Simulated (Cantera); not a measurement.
Input (Python, Cantera) and output of one run.

```python
import numpy as np
import cantera as ct

gas_names = """
    N2 NO
""".split()
cond_names = """
    V2O5(s) V2O5(L) VO(s) VO(L)
""".split()


# ... load() reads the species with a 1 bar reference pressure and builds the phases ...
species = {s.name: s for s in load("nasa_gas.yaml", gas_names) + load("nasa_condensed.yaml", cond_names)}
# Each term lists the table entries of one substance; the one whose range holds T is used.
reactions = {
    '3 N2(g) + 2 V2O5 = 4 VO + 6 NO(g)':
        [(-3, ['N2']), (-2, ['V2O5(s)', 'V2O5(L)']), (4, ['VO(s)', 'VO(L)']), (6, ['NO'])],
}


def pick(names, T):
    return next(species[n] for n in names if species[n].thermo.min_temp <= T <= species[n].thermo.max_temp)


results = []
for label, terms in reactions.items():
    print(label)
    print("     T/K   dH/kJ  dS/(J/K)   dG/kJ   log10 K")
    for T in [2048, 2123, 2198, 2273, 2348, 2423, 2498, 2573, 2648, 2723, 2798]:
        used = [(nu, pick(names, T)) for nu, names in terms]
        dH = sum(nu * s.thermo.h(T) for nu, s in used) / 1e6
        dS = sum(nu * s.thermo.s(T) for nu, s in used) / 1e3
        dG = dH - T * dS / 1e3
        logK = -dG * 1e6 / (ct.gas_constant * T * np.log(10))
        results.append((label, T, dH, dS, dG, logK, [s.name for _, s in used]))
        print(f"{T:8g} {dH:8.1f} {dS:8.1f} {dG:8.1f} {logK:8.2f}")
```

Output:

```
3 N2(g) + 2 V2O5 = 4 VO + 6 NO(g)
     T/K   dH/kJ  dS/(J/K)   dG/kJ   log10 K
    2048   1781.0    425.5    909.5   -23.20
    2123   1998.1    530.8    871.3   -21.44
    2198   1996.8    530.1    831.5   -19.76
    2273   1995.5    529.6    791.8   -18.20
    2348   1994.2    529.0    752.1   -16.73
    2423   1992.9    528.4    712.4   -15.36
    2498   1991.6    527.9    672.8   -14.07
    2573   1990.3    527.4    633.2   -12.86
    2648   1989.1    526.9    593.7   -11.71
    2723   1987.8    526.5    554.2   -10.63
    2798   1986.6    526.0    514.7    -9.61
```

Standard-state values (1 bar) from the NASA 1993 polynomials, evaluated with Cantera. VO: taken at fixed stoichiometry. Condensed species are held in their standard states even where they would react or evaporate.
